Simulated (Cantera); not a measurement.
Feed: 1 mol SiC, 0.53 mol CO2, 2.4 mol N2, at 10.0 mbar.

Cantera equilibrium calculation (NASA polynomials, part measured and part estimated; ideal gas, pure solids and liquids). Candidate condensed phases: C, Si, SiC, SiO2, Si2N2O, Si3N4; 34 gas species. Mutual solubility and eutectic melting of coexisting phases are not modelled. Kinetics and transport are ignored.

### Question
At 1648 K, list the 3 most abundant gas species with their mole fractions, and the condensed phases.

### Answer
N2 0.714, CO 0.280, SiO 0.00658. Condensed: SiC(s) + Si2N2O(s).
